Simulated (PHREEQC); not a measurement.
PHREEQC input (Pitzer model, pitzer.dat):

```
SOLUTION 1
  temp 25
  units mol/kgw
  pH 7 charge
  Cl 1.61
  Ca 0.53
  Ba 0.035
  Li 0.48
END
```

Output:

```
Initial solution 1.

-----------------------------Solution composition------------------------------

	Elements           Molality       Moles

	Ba                3.500e-02   3.500e-02
	Ca                5.300e-01   5.300e-01
	Cl                1.610e+00   1.610e+00
	Li                4.800e-01   4.800e-01

----------------------------Description of solution----------------------------

                                       pH  =   6.563      Charge balance
                                       pe  =   4.000
    Specific Conductance (µS/cm,  25°C)  = 91005
                        Density (g/cm³)  =   1.05970
                               Volume (L)  =   1.02526
                        Activity of water  =   0.952
                 Ionic strength (mol/kgw)  =   2.175e+00
                       Mass of water (kg)  =   1.000e+00
                 Total alkalinity (eq/kg)  =  -1.457e-16
                       Temperature (°C)  =  25.00
                  Electrical balance (eq)  =   5.337e-14
 Percent error, 100*(Cat-|An|)/(Cat+|An|)  =   0.00
                               Iterations  =   6
                         Gamma iterations  =   4
                      Osmotic coefficient  =   1.02234
                         Density of water  =   0.99704
                                  Total H  = 1.110124e+02
                                  Total O  = 5.550622e+01

----------------------------Distribution of species----------------------------

                                                    MacInnes  MacInnes
                                MacInnes       Log       Log       Log    mole V
   Species          Molality    Activity  Molality  Activity     Gamma  cm³/mol

   H+              2.178e-07   2.738e-07    -6.662    -6.563     0.099      0.00
   OH-             2.178e-07   3.520e-08    -6.662    -7.453    -0.792     -0.38
   H2O             5.551e+01   9.523e-01     1.744    -0.021     0.000     18.07
Ba            3.500e-02
   Ba+2            3.500e-02   1.091e-02    -1.456    -1.962    -0.506     -9.45
Ca            5.300e-01
   Ca+2            5.300e-01   1.835e-01    -0.276    -0.736    -0.461    -15.85
Cl            1.610e+00
   Cl-             1.610e+00   9.207e-01     0.207    -0.036    -0.243     19.34
Li            4.800e-01
   Li+             4.800e-01   5.139e-01    -0.319    -0.289     0.030     -0.24

------------------------------Saturation indices-------------------------------

  Phase               SI** log IAP   log K(298 K,   1 atm)

  H2O(g)           -1.52     -0.02    1.50  H2O
  Portlandite     -10.45    -15.64   -5.19  Ca(OH)2

**For a gas, SI = log10(fugacity). Fugacity = pressure * phi / 1 atm.
  For ideal gases, phi = 1.
```

No solid was allowed to form. Rows of some solids may be left out of the saturation table. The pe isn't typed and stays at its default of 4, so the indices of metals, sulfur and redox gases mean little.
